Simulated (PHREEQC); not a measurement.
PHREEQC input (ion-association model, wateq4f.dat):

```
SOLUTION 1
  temp 25
  units mol/kgw
  pH 7 charge
  S(6) 0.02309
  Cu(2) 0.02
  Mg 0.00079
  C(4) 9.7e-05
  Na 0.004697
END
```

Output (species under 1e-10 mol/kgw left out):

```
Initial solution 1.

-----------------------------Solution composition------------------------------

	Elements           Molality       Moles

	C(4)              9.700e-05   9.700e-05
	Cu(2)             2.000e-02   2.000e-02
	Mg                7.900e-04   7.900e-04
	Na                4.697e-03   4.697e-03
	S(6)              2.309e-02   2.309e-02

----------------------------Description of solution----------------------------

                                       pH  =   5.054      Charge balance
                                       pe  =   4.000
                        Activity of water  =   0.999
                 Ionic strength (mol/kgw)  =   5.790e-02
                       Mass of water (kg)  =   1.000e+00
                 Total alkalinity (eq/kg)  =   9.700e-05
                       Total CO2 (mol/kg)  =   9.700e-05
                       Temperature (°C)  =  25.00
                  Electrical balance (eq)  =   1.219e-14
 Percent error, 100*(Cat-|An|)/(Cat+|An|)  =   0.00
                               Iterations  =  14
                                  Total H  = 1.110126e+02
                                  Total O  = 5.559888e+01

----------------------------Distribution of species----------------------------

                                               Log       Log       Log    mole V
   Species          Molality    Activity  Molality  Activity     Gamma  cm³/mol

   H+              1.042e-05   8.837e-06    -4.982    -5.054    -0.072      0.00
   OH-             1.413e-09   1.132e-09    -8.850    -8.946    -0.096     (0)
   H2O             5.551e+01   9.993e-01     1.744    -0.000     0.000     18.07
C(4)          9.700e-05
   CO2             7.761e-05   7.865e-05    -4.110    -4.104     0.006     (0)
   CuHCO3+         1.391e-05   1.131e-05    -4.857    -4.947    -0.090     (0)
   HCO3-           4.822e-06   3.956e-06    -5.317    -5.403    -0.086     (0)
   CuCO3           6.344e-07   6.429e-07    -6.198    -6.192     0.006     (0)
   MgHCO3+         1.233e-08   9.952e-09    -7.909    -8.002    -0.093     (0)
   NaHCO3          8.134e-09   8.243e-09    -8.090    -8.084     0.006     (0)
Cu(2)         2.000e-02
   Cu+2            1.228e-02   5.702e-03    -1.911    -2.244    -0.333     (0)
   CuSO4           7.617e-03   7.719e-03    -2.118    -2.112     0.006     (0)
   Cu2(OH)2+2      4.171e-05   1.820e-05    -4.380    -4.740    -0.360     (0)
   CuHCO3+         1.391e-05   1.131e-05    -4.857    -4.947    -0.090     (0)
   CuOH+           7.993e-06   6.449e-06    -5.097    -5.191    -0.093     (0)
   Cu(OH)2         1.503e-06   1.524e-06    -5.823    -5.817     0.006     (0)
   CuCO3           6.344e-07   6.429e-07    -6.198    -6.192     0.006     (0)
Mg            7.900e-04
   Mg+2            4.603e-04   2.150e-04    -3.337    -3.668    -0.331     (0)
   MgSO4           3.297e-04   3.342e-04    -3.482    -3.476     0.006     (0)
   MgHCO3+         1.233e-08   9.952e-09    -7.909    -8.002    -0.093     (0)
   MgOH+           1.064e-10   8.827e-11    -9.973   -10.054    -0.081     (0)
Na            4.697e-03
   Na+             4.547e-03   3.705e-03    -2.342    -2.431    -0.089     (0)
   NaSO4-          1.501e-04   1.231e-04    -3.824    -3.910    -0.086     (0)
   NaHCO3          8.134e-09   8.243e-09    -8.090    -8.084     0.006     (0)
S(6)          2.309e-02
   SO4-2           1.499e-02   6.630e-03    -1.824    -2.178    -0.354     (0)
   CuSO4           7.617e-03   7.719e-03    -2.118    -2.112     0.006     (0)
   MgSO4           3.297e-04   3.342e-04    -3.482    -3.476     0.006     (0)
   NaSO4-          1.501e-04   1.231e-04    -3.824    -3.910    -0.086     (0)
   HSO4-           7.017e-06   5.696e-06    -5.154    -5.244    -0.091     (0)

------------------------------Saturation indices-------------------------------

  Phase               SI** log IAP   log K(298 K,   1 atm)

  Antlerite         3.01     11.30    8.29  Cu3(OH)4SO4
  Azurite          -1.07      2.68    3.75  Cu3(OH)2(CO3)2
  Brochantite       3.83     19.17   15.34  Cu4(OH)6SO4
  Brucite         -10.40      6.44   16.84  Mg(OH)2
  Chalcanthite     -1.78     -4.42   -2.64  CuSO4:5H2O
  CO2(g)           -2.64     -4.10   -1.47  CO2
  Cu(OH)2          -0.78      7.86    8.64  Cu(OH)2
  CuCO3            -3.29    -12.92   -9.63  CuCO3
  CuOCuSO4         -8.09      3.44   11.53  CuO:CuSO4
  CuSO4            -7.43     -4.42    3.01  CuSO4
  Epsomite         -3.71     -5.85   -2.14  MgSO4:7H2O
  H2(g)           -18.11    -21.26   -3.15  H2
  H2O(g)           -1.51     -0.00    1.51  H2O
  Langite           2.38     19.17   16.79  Cu4(OH)6SO4:H2O
  Magnesite        -6.32    -14.35   -8.03  MgCO3
  Malachite         0.12      5.27    5.15  Cu2(OH)2CO3
  Mirabilite       -5.93     -7.04   -1.11  Na2SO4:10H2O
  Nahcolite        -7.29     -7.83   -0.55  NaHCO3
  Natron          -14.23    -15.54   -1.31  Na2CO3:10H2O
  O2(g)           -46.97    -49.87   -2.89  O2
  Tenorite          0.24      7.86    7.62  CuO
  Thenardite       -6.86     -7.04   -0.18  Na2SO4
  Thermonatrite   -15.67    -15.54    0.12  Na2CO3:H2O
  Trona           -22.58    -23.37   -0.80  NaHCO3:Na2CO3:2H2O

**For a gas, SI = log10(fugacity). Fugacity = pressure * phi / 1 atm.
  For ideal gases, phi = 1.
```

Precipitation was switched off in this run. The solution is supersaturated, for example in Antlerite, Brochantite, so a real one may precipitate; this is no full list. Rows of some solids may be left out of the saturation table. The pe isn't typed and stays at its default of 4, so the indices of metals, sulfur and redox gases mean little.
